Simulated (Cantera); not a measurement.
Predominance diagram of Sr at 1600 K against the partial pressures of O₂ and Cl₂ (log10, bar). Cantera with NASA thermochemical tables; ideal gases at 1 bar, condensed phases pure. Candidates: Sr(l), SrCl₂(l), SrO(s). Only these pure phases compete in this equilibrium. Not in the tables: the peroxide, oxide halides.

Problem. Which phase is stable at these pairs, and which metal-bearing vapour leads over it? (-2, -3.8); (-13, -21.2); (-1.2, -7.7); (-0.5, -7.7); (-7.9, -11.5); (-4.9, -21.2); (-13, -17.3)

Solution. 
| log p(O₂) | log p(Cl₂) | phase | chief vapour | log p (bar) |
|---|---|---|---|---|
| -2 | -3.8 | SrCl₂(l) | SrCl₂ | -2.7 |
| -13 | -21.2 | SrO(s) | Sr | -7.8 |
| -1.2 | -7.7 | SrO(s) | SrCl₂ | -4.3 |
| -0.5 | -7.7 | SrO(s) | SrCl₂ | -4.6 |
| -7.9 | -11.5 | SrO(s) | SrCl₂ | -4.7 |
| -4.9 | -21.2 | SrO(s) | SrO | -10.5 |
| -13 | -17.3 | SrO(s) | Sr | -7.8 |
